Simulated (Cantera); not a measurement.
Input: 1 mol SiC, 1.9 mol CO2, 27 mol N2, at 10000 Pa.

Equilibrium computed with Cantera from the NASA thermochemical tables; the gas is ideal and each condensed phase is pure. Candidate condensed phases: C, Si, SiC, SiO2, Si2N2O, Si3N4; 34 gas species. Equilibrium is a limit: real reactors are often held back by kinetics, nucleation or transport. All values below are at 1023 K.

Base state: N2 0.938, CO 0.0622, CO2 0.000139 (mole fractions); condensed: C(graphite) + SiO2(β-quartz).

**Question.** What changes in the equilibrium state with this change: CO2 from 1.9 to 0.015 mol?

**Answer.** 
| species | before | after |
|---|---|---|
| N2 | 0.938 | 1.00 |
| CO | 0.0622 | 1.87e-9 |
| CO2 | 0.000139 | <1e-9 |
| C(graphite), mol | 1.10 | 1.01 |
| SiO2(β-quartz), mol | 1.00 | 0 |
| Si2N2O(s), mol | 0 | 0.0300 |
| Si3N4(s), mol | 0 | 0.313 |
N2 is the only nitrogen source here; it is nearly inert below about 1500 K, so the nitride shown seldom forms there in practice. Mutual solubility and eutectic melting of coexisting phases are not modelled.
